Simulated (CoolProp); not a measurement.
A single-stage vapour-compression cycle with 1-butene: evaporating at 229.15 K (dew point), condensing at 279.15 K (bubble point), superheat 0 K, subcooling 0 K, compressor efficiency 0.9, no pressure losses. Each further row changes one setting.

The numbers come from the reference Helmholtz-energy equation of state, Lemmon 2005 in CoolProp. It is a short technical equation, of lower accuracy than the large ones.

```json
[
 {"case": "as stated", "cooling COP": "3.46", "pressure ratio": "9.10", "discharge temperature (K)": "299.3", "refrigerating effect (kJ/kg)": "320", "volumetric capacity (kJ/m³)": "167"},
 {"case": "evaporating temperature 234.15 K", "cooling COP": "4.01", "pressure ratio": "6.95", "discharge temperature (K)": "296.1", "refrigerating effect (kJ/kg)": "326", "volumetric capacity (kJ/m³)": "219"},
 {"case": "condensing temperature 274.15 K", "cooling COP": "3.93", "pressure ratio": "7.61", "discharge temperature (K)": "293.4", "refrigerating effect (kJ/kg)": "331", "volumetric capacity (kJ/m³)": "173"},
 {"case": "subcooling 5 K", "cooling COP": "3.58", "pressure ratio": "9.10", "discharge temperature (K)": "299.3", "refrigerating effect (kJ/kg)": "331", "volumetric capacity (kJ/m³)": "173"},
 {"case": "superheat 10 K", "cooling COP": "3.46", "pressure ratio": "9.10", "discharge temperature (K)": "309.9", "refrigerating effect (kJ/kg)": "333", "volumetric capacity (kJ/m³)": "167"},
 {"case": "compressor efficiency 0.8", "cooling COP": "3.08", "pressure ratio": "9.10", "discharge temperature (K)": "306.5", "refrigerating effect (kJ/kg)": "320", "volumetric capacity (kJ/m³)": "167"}
]
```
